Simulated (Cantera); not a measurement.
Feed: 1 mol C2H6, 1.3 mol O2, 44 mol N2, held at 1.33 mbar.

Equilibrium computed with Cantera from the NASA thermochemical tables; the gas is ideal and each condensed phase is pure. Candidate condensed phases: C, C6H6, C7H8, C8H18, H2O; 169 gas species. Ions and electrons are included (thermal ionisation). Kinetics and transport are ignored.

Question: At 2500 K, list the 6 most abundant gas species with their mole fractions, and the condensed phases.

Answer: N2 0.853, H 0.0828, CO 0.0382, H2 0.0145, O 0.00647, OH 0.00172. Condensed: gas only.
